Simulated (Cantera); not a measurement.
What does this Cantera script print?

```python
import numpy as np
import cantera as ct

gas = ct.Solution("gri30.yaml")
gas.TPX = 1275, 1000000, {'C2H4': 0.02, 'O2': 0.013, 'N2': 1}
reactor = ct.IdealGasConstPressureReactor(gas, energy="off", clone=False)
net = ct.ReactorNet([reactor])
net.rtol, net.atol = 1e-08, 1e-18
show = ['C2H4', 'O2', 'CH2', 'HO2', 'CO2', 'OH']
times = np.geomspace(3e-06, 60, 11)

steps = ct.SolutionArray(gas, extra=["t"])
rows = []
print(f"{'t/s':>10s}{'T/K':>9s}{'P/Pa':>11s}" + "".join(f"{s:>11s}" for s in show))
for t in times:
    while net.time < t:
        t_next = net.step()
        steps.append(gas.state, t=t_next)
    rows.append([np.interp(t, steps.t, y) for y in (steps.T, steps.P, *steps(*show).X.T)])
    print(f"{t:10.3e}{rows[-1][0]:9.1f}{rows[-1][1]:11.4g}" + "".join(f"{x:11.3e}" for x in rows[-1][2:]))
rate = np.gradient(steps.T, steps.t)
print("integrator steps:", len(steps.t))
if steps.T.max() > steps.T[0] + 200:
    print(f"time of steepest temperature rise: {steps.t[rate.argmax()]:.4e} s")
gas.TPX = 1275, 1000000, {'C2H4': 0.02, 'O2': 0.013, 'N2': 1}
gas.equilibrate("TP")
print(f"equilibrium (TP): T = {gas.T:.1f} K  " + "  ".join(f"{s} {gas[s].X[0]:.3e}" for s in show))
```

Result:

```
       t/s      T/K       P/Pa       C2H4         O2        CH2        HO2        CO2         OH
 3.000e-06   1275.0      1e+06  1.936e-02  1.258e-02  1.683e-17  1.663e-11  6.579e-17  5.209e-13
 1.611e-05   1275.0      1e+06  1.936e-02  1.258e-02  4.886e-16  5.253e-10  9.552e-15  3.866e-12
 8.656e-05   1275.0      1e+06  1.936e-02  1.258e-02  6.965e-13  4.816e-07  2.827e-11  2.444e-09
 4.650e-04   1275.0      1e+06  9.459e-03  2.481e-03  6.752e-08  7.595e-06  3.909e-04  5.437e-07
 2.498e-03   1275.0      1e+06  7.271e-03  4.230e-04  9.390e-09  5.211e-07  5.621e-04  2.395e-08
 1.342e-02   1275.0      1e+06  5.959e-03  4.384e-05  1.807e-09  2.233e-08  6.148e-04  2.186e-09
 7.207e-02   1275.0      1e+06  4.473e-03  1.325e-06  1.337e-10  2.805e-10  6.424e-04  6.333e-10
 3.871e-01   1275.0      1e+06  3.068e-03  3.109e-10  2.609e-12  4.276e-14  6.999e-04  4.074e-10
 2.079e+00   1275.0      1e+06  2.672e-03  1.109e-17  2.399e-12  4.094e-20  9.414e-04  3.415e-10
 1.117e+01   1275.0      1e+06  2.248e-03  8.903e-18  1.961e-12  2.495e-20  1.741e-03  2.252e-10
 6.000e+01   1275.0      1e+06  1.727e-03  8.991e-18  1.409e-12  1.841e-20  3.062e-03  1.287e-10
integrator steps: 2570
equilibrium (TP): T = 1275.0 K  C2H4 1.873e-04  O2 8.832e-26  CH2 2.009e-13  HO2 5.137e-29  CO2 2.497e-07  OH 6.677e-15
```

Model: GRI-Mech 3.0 (53 species, 325 reactions), integrated in Cantera. GRI-Mech 3.0 was tuned for natural gas; its chemistry of ethylene as a main component is partial and can be far from experiment. GRI-Mech 3.0 stops at C3 and has no aromatics, soot or wall deposition, so with more carbon than oxygen in the feed, carbon stays in small species such as C2H2 where larger ones or solid carbon would form.
